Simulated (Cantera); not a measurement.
A Cantera script and its output.

```python
import numpy as np
import cantera as ct

gas = ct.Solution("gri30.yaml")
gas.TPX = 775, 100000, {'C2H6': 1.4, 'O2': 3.57, 'N2': 13.4}
inlet = ct.Reservoir(gas, clone=True)
gas.equilibrate("HP")  # start burning
reactor = ct.IdealGasConstPressureReactor(gas, energy="on", clone=False)
exhaust = ct.Reservoir(gas, clone=True)
tau = [0.021, 0.013, 0.0078, 0.0047, 0.0028, 0.0017, 0.001, 0.00062, 0.00037, 0.00022, 0.00014, 8.1e-05, 4.9e-05][0]
for a, b in ((inlet, reactor), (reactor, exhaust)):
    ct.MassFlowController(a, b, mdot=lambda t: reactor.mass / tau)
net = ct.ReactorNet([reactor])
show = ['C2H6', 'O2', 'CO2', 'N2O', 'CH3', 'HCO', 'CO']

rows = []
print(f"{'tau/s':>10s}{'T/K':>9s}" + "".join(f"{s:>11s}" for s in show))
for tau in [0.021, 0.013, 0.0078, 0.0047, 0.0028, 0.0017, 0.001, 0.00062, 0.00037, 0.00022, 0.00014, 8.1e-05, 4.9e-05]:
    net.initial_time = 0.0
    net.advance(30 * tau)
    before = gas.X
    net.advance(40 * tau)
    drift = np.max(np.abs(gas.X - before) / (gas.X + 1e-9))
    rows.append([gas.T, *gas[show].X, drift])
    print(f"{tau:10.3e}{gas.T:9.1f}" + "".join(f"{x:11.3e}" for x in gas[show].X))
```

It prints:

```
     tau/s      T/K       C2H6         O2        CO2        N2O        CH3        HCO         CO
 2.100e-02   2356.3  6.790e-07  4.521e-04  5.111e-02  3.487e-08  1.254e-05  2.353e-07  8.538e-02
 1.300e-02   2347.4  1.058e-06  5.781e-04  5.101e-02  3.815e-08  1.696e-05  3.341e-07  8.537e-02
 7.800e-03   2336.4  1.693e-06  7.534e-04  5.087e-02  4.197e-08  2.342e-05  4.956e-07  8.536e-02
 4.700e-03   2324.2  2.694e-06  9.764e-04  5.069e-02  4.612e-08  3.257e-05  7.459e-07  8.538e-02
 2.800e-03   2310.5  4.340e-06  1.264e-03  5.046e-02  5.091e-08  4.645e-05  1.151e-06  8.543e-02
 1.700e-03   2296.8  6.906e-06  1.612e-03  5.015e-02  5.641e-08  6.683e-05  1.774e-06  8.553e-02
 1.000e-03   2281.9  1.142e-05  2.088e-03  4.969e-02  6.380e-08  1.011e-04  2.852e-06  8.573e-02
 6.200e-04   2268.3  1.819e-05  2.661e-03  4.910e-02  7.244e-08  1.505e-04  4.426e-06  8.604e-02
 3.700e-04   2252.7  3.060e-05  3.544e-03  4.813e-02  8.411e-08  2.375e-04  7.202e-06  8.660e-02
 2.200e-04   2234.0  5.310e-05  4.930e-03  4.656e-02  9.673e-08  3.871e-04  1.190e-05  8.756e-02
 1.400e-04   2211.9  8.881e-05  6.886e-03  4.435e-02  1.036e-07  6.073e-04  1.860e-05  8.891e-02
 8.100e-05   2167.6  1.809e-04  1.124e-02  3.972e-02  9.381e-08  1.103e-03  3.242e-05  9.157e-02
 4.900e-05   2062.9  4.901e-04  2.225e-02  3.028e-02  4.907e-08  2.303e-03  5.544e-05  9.543e-02
```

Model: GRI-Mech 3.0 (53 species, 325 reactions), integrated in Cantera.
